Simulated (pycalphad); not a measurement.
Source of the numbers: pycalphad with the COST 507 light-alloy database (1999); pressure 1 atm. These are 1990s assessments: newer ones move some temperatures and phases. Phase fractions are per mole of atoms.

**Question.** Give the equilibrium state of Al-8.092N (wt.%) at 252 °C.

**Answer.** fcc, fraction 0.710, with <0.01 N wt.%; ALN, fraction 0.290, with 34.2 N wt.%.

**Question.** Give the equilibrium state of Al-8.092N (wt.%) at 1427 °C.

**Answer.** 
```
T = 1700.00 K, P = 101325 Pa, N = 1 mol of atoms
G = -131935 J/mol, H = 1077 J/mol, S = 78.24 J/(mol K)  (SER reference)
chemical potentials (J/mol): Al -100641, N -316457
phase             fraction      x(Al)       x(N)
LIQUID              0.7113     0.9991   0.000898
ALN                 0.2887     0.5000     0.5000
```

Database names, with the compositions (at.%) that they take in these runs: ALN: Al 50 N 50.
